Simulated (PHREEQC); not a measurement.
# Leach liquor: speciation

Solution (80 °C): 0.03 mol/kgw HCl, 0.069 mol/kgw FeSO4 and 0.00088 mol/kgw Fe2(SO4)3. Closed to the air; pH follows from the charge balance.

Equilibrium calculation in PHREEQC: ion-association model, phreeqc.dat.

### Question
Give the saturation index SI = log(IAP/K) of Hematite (Fe2O3), Goethite (FeOOH), before anything precipitates. Which could form?

### Answer
Hematite +10.10; Goethite +3.94. Supersaturated: Hematite, Goethite. (pH 2.20.)

Away from 25 °C the constants follow the database's enthalpies or fits; those with neither stay at their 25 °C values.

A positive SI says that a solid can form, not how fast.
